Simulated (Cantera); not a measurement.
Reactions in the system Al-N-O

Source: NASA polynomial tables (part measured, part estimated), evaluated in Cantera. Values are per mole of reaction as written; species without (g) are pure solids or liquids, kept so even where they would boil at 1 bar.

2 AlN + O(g) ⇌ Al₂O(g) + N₂(g)

| T (K) | ΔH° (kJ) | ΔS° (J/K) | ΔG° (kJ) | log10 K |
|---|---|---|---|---|
| 300 | 241.6 | 242.6 | 168.8 | -29.40 |
| 500 | 239.6 | 237.8 | 120.7 | -12.61 |
| 550 | 238.8 | 236.2 | 108.9 | -10.34 |
| 600 | 237.8 | 234.5 | 97.1 | -8.45 |
| 650 | 236.8 | 232.9 | 85.4 | -6.86 |
| 700 | 235.7 | 231.3 | 73.8 | -5.51 |

N₂(g) + 4 Al₂O(g) ⇌ 2 NO₂(g) + 8 Al

```csv
T (K),ΔH° (kJ),ΔS° (J/K),ΔG° (kJ),log10 K
300,649.2,-494.0,797.4,-138.84
500,656.8,-474.8,894.2,-93.42
550,659.2,-470.3,917.9,-87.17
600,661.7,-465.9,941.3,-81.94
650,664.5,-461.5,964.4,-77.50
700,667.5,-456.9,987.4,-73.68
```
